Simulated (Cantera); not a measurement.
Input (Python, Cantera):

```python
import numpy as np
import cantera as ct

gas = ct.Solution("gri30.yaml")
gas.TPX = 948, 210000, {'CH2O': 0.0085, 'O2': 0.027, 'N2': 1}
reactor = ct.IdealGasConstPressureReactor(gas, energy="off", clone=False)
net = ct.ReactorNet([reactor])
net.rtol, net.atol = 1e-08, 1e-18
show = ['CH2O', 'O2', 'HCN', 'C2H6', 'HCO', 'H2O2', 'C2H4']
times = np.geomspace(0.0001, 7, 11)

steps = ct.SolutionArray(gas, extra=["t"])
rows = []
print(f"{'t/s':>10s}{'T/K':>9s}{'P/Pa':>11s}" + "".join(f"{s:>11s}" for s in show))
for t in times:
    while net.time < t:
        t_next = net.step()
        steps.append(gas.state, t=t_next)
    rows.append([np.interp(t, steps.t, y) for y in (steps.T, steps.P, *steps(*show).X.T)])
    print(f"{t:10.3e}{rows[-1][0]:9.1f}{rows[-1][1]:11.4g}" + "".join(f"{x:11.3e}" for x in rows[-1][2:]))
rate = np.gradient(steps.T, steps.t)
print("integrator steps:", len(steps.t))
if steps.T.max() > steps.T[0] + 200:
    print(f"time of steepest temperature rise: {steps.t[rate.argmax()]:.4e} s")
gas.TPX = 948, 210000, {'CH2O': 0.0085, 'O2': 0.027, 'N2': 1}
gas.equilibrate("TP")
print(f"equilibrium (TP): T = {gas.T:.1f} K  " + "  ".join(f"{s} {gas[s].X[0]:.3e}" for s in show))
```

Result:

```
       t/s      T/K       P/Pa       CH2O         O2        HCN       C2H6        HCO       H2O2       C2H4
 1.000e-04    948.0    2.1e+05  8.209e-03  2.607e-02  1.290e-25  3.838e-33  6.220e-11  6.456e-09  1.174e-32
 3.051e-04    948.0    2.1e+05  8.208e-03  2.607e-02  5.289e-25  6.260e-31  9.815e-11  6.017e-08  2.528e-31
 9.311e-04    948.0    2.1e+05  8.208e-03  2.607e-02  2.911e-24  1.417e-28  2.165e-10  5.608e-07  1.123e-29
 2.841e-03    948.0    2.1e+05  8.201e-03  2.607e-02  2.360e-23  4.798e-26  7.153e-10  5.565e-06  1.409e-27
 8.670e-03    948.0    2.1e+05  8.094e-03  2.597e-02  3.437e-22  3.833e-23  4.268e-09  7.659e-05  9.719e-25
 2.646e-02    948.0    2.1e+05  6.157e-03  2.462e-02  8.762e-21  1.068e-20  2.385e-08  8.942e-04  7.165e-22
 8.073e-02    948.0    2.1e+05  7.385e-09  2.137e-02  4.983e-19  9.688e-21  1.180e-11  1.061e-04  9.833e-20
 2.464e-01    948.0    2.1e+05  6.292e-12  2.101e-02  6.328e-19  7.342e-22  9.930e-13  5.327e-06  7.260e-21
 7.518e-01    948.0    2.1e+05  2.778e-12  2.066e-02  6.926e-19  1.494e-22  5.281e-13  2.813e-06  2.922e-22
 2.294e+00    948.0    2.1e+05  1.136e-12  2.005e-02  7.755e-19  9.440e-24  2.311e-13  1.427e-06  1.092e-23
 7.000e+00    948.0    2.1e+05  3.116e-13  1.917e-02  8.408e-19  1.936e-26  6.788e-14  6.610e-07  2.453e-26
integrator steps: 1630
equilibrium (TP): T = 948.0 K  CH2O 3.496e-31  O2 1.786e-02  HCN 2.209e-34  C2H6 2.720e-86  HCO 1.300e-29  H2O2 2.220e-12  C2H4 2.578e-75
```

Computed with Cantera and GRI-Mech 3.0 (53 species, 325 reactions). Below about 1000 K GRI-Mech 3.0 lacks low-temperature oxidation paths.
